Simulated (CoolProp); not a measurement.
The fluid at 298.15 K and 0.702 MPa is compressed adiabatically to 5.59 MPa with isentropic efficiency 0.9. The same conditions are run with several fluids, on thermodynamics alone (safety and materials aside).

The numbers come from the reference Helmholtz-energy equation of state of each fluid (R1123: Akasaka 2020; nitrous oxide: Lemmon 2006; ethane: Bücker 2006; ethylene: Smukala 2000) in CoolProp.

```csv
fluid,work (kJ/kg),final temperature (K),final phase,final density (kg/m³)
R1123,67.8,___,supercritical,177
nitrous oxide,___,476.0,gas,___
ethane,204,422.7,supercritical,55.1
ethylene,234,446.2,supercritical,45.7
```

What belongs in the gaps?


- R1123, final temperature (K): 403.6
- nitrous oxide, work (kJ/kg): 155
- nitrous oxide, final density (kg/m³): 65.9
